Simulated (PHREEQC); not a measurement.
PHREEQC input (ion-association model, phreeqc.dat):

```
SOLUTION 1
  temp 20
  units mol/kgw
  pH 7 charge
  K 0.4279
  Si 1.7e-06
  C(4) 0.21
END
```

Output (species under 1e-08 mol/kgw left out):

```
Initial solution 1.

-----------------------------Solution composition------------------------------

	Elements           Molality       Moles

	C(4)              2.100e-01   2.100e-01
	K                 4.279e-01   4.279e-01
	Si                1.700e-06   1.700e-06

----------------------------Description of solution----------------------------

                                       pH  =  11.944      Charge balance
                                       pe  =   4.000
    Specific Conductance (µS/cm,  20°C)  = 33003
                        Density (g/cm³)  =   1.02402
                               Volume (L)  =   1.00535
                        Activity of water  =   0.989
                 Ionic strength (mol/kgw)  =   6.361e-01
                       Mass of water (kg)  =   1.000e+00
                 Total alkalinity (eq/kg)  =   4.279e-01
                       Total CO2 (mol/kg)  =   2.100e-01
                       Temperature (°C)  =  20.00
                  Electrical balance (eq)  =  -4.476e-15
 Percent error, 100*(Cat-|An|)/(Cat+|An|)  =  -0.00
                               Iterations  =   9
                                  Total H  = 1.110239e+02
                                  Total O  = 5.614589e+01

----------------------------Distribution of species----------------------------

                                               Log       Log       Log    mole V
   Species          Molality    Activity  Molality  Activity     Gamma  cm³/mol

   OH-             9.669e-03   5.953e-03    -2.015    -2.225    -0.211     -2.95
   H2O             5.551e+01   9.890e-01     1.744    -0.005     0.000     18.05
C(4)          2.100e-01
   CO3-2           2.082e-01   4.461e-02    -0.681    -1.351    -0.669     -2.49
   HCO3-           1.771e-03   1.205e-03    -2.752    -2.919    -0.167     26.52
K             4.279e-01
   K+              4.279e-01   2.693e-01    -0.369    -0.570    -0.201      9.47
Si            1.700e-06
   H3SiO4-         1.502e-06   9.538e-07    -5.823    -6.021    -0.197     28.52
   H2SiO4-2        1.904e-07   4.079e-08    -6.720    -7.389    -0.669     (0)

------------------------------Saturation indices-------------------------------

  Phase               SI** log IAP   log K(293 K,   1 atm)

  Chalcedony       -4.44     -8.05   -3.61  SiO2
  CO2(g)           -7.07     -8.48   -1.41  CO2
  H2(g)           -31.93    -35.02   -3.09  H2
  H2O(g)           -1.64     -0.00    1.63  H2O
  O2(g)           -21.14    -24.00   -2.85  O2
  Quartz           -3.99     -8.05   -4.06  SiO2
  SiO2(a)          -5.29     -8.05   -2.75  SiO2

**For a gas, SI = log10(fugacity). Fugacity = pressure * phi / 1 atm.
  For ideal gases, phi = 1.
```

No solid was allowed to form. Rows of some solids may be left out of the saturation table. The pe isn't typed and stays at its default of 4, so the indices of metals, sulfur and redox gases mean little.
